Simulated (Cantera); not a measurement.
Reactions in the system H-Nb-O

Standard-state values (1 bar) from the NASA 1993 polynomials, evaluated with Cantera. Values are per mole of reaction as written; species without (g) are pure solids or liquids, kept so even where they would boil at 1 bar. NbO: taken at fixed stoichiometry.

NbO2 + 2 H(g) = H2O(g) + NbO

| T (K) | ΔH° (kJ) | ΔS° (J/K) | ΔG° (kJ) | log10 K |
|---|---|---|---|---|
| 1698 | -346.1 | -102.7 | -171.7 | 5.28 |
| 1773 | -347.3 | -103.4 | -163.9 | 4.83 |
| 1848 | -348.5 | -104.1 | -156.2 | 4.41 |
| 1923 | -349.6 | -104.6 | -148.3 | 4.03 |
| 1998 | -350.5 | -105.1 | -140.5 | 3.67 |
| 2073 | -351.4 | -105.6 | -132.6 | 3.34 |
| 2148 | -352.2 | -105.9 | -124.6 | 3.03 |

OH(g) + 2 NbO2(g) = H(g) + Nb2O5

| T (K) | ΔH° (kJ) | ΔS° (J/K) | ΔG° (kJ) | log10 K | condensed phases |
|---|---|---|---|---|---|
| 1698 | -1248.9 | -392.9 | -581.8 | 17.90 | Nb2O5(s) |
| 1773 | -1244.8 | -390.5 | -552.4 | 16.27 | Nb2O5(s) |
| 1848 | -1132.7 | -327.7 | -527.0 | 14.89 | Nb2O5(l) |
| 1923 | -1124.1 | -323.2 | -502.6 | 13.65 | Nb2O5(l) |
| 1998 | -1115.6 | -318.9 | -478.5 | 12.51 | Nb2O5(l) |
| 2073 | -1107.2 | -314.7 | -454.7 | 11.46 | Nb2O5(l) |
| 2148 | -1098.7 | -310.7 | -431.3 | 10.49 | Nb2O5(l) |
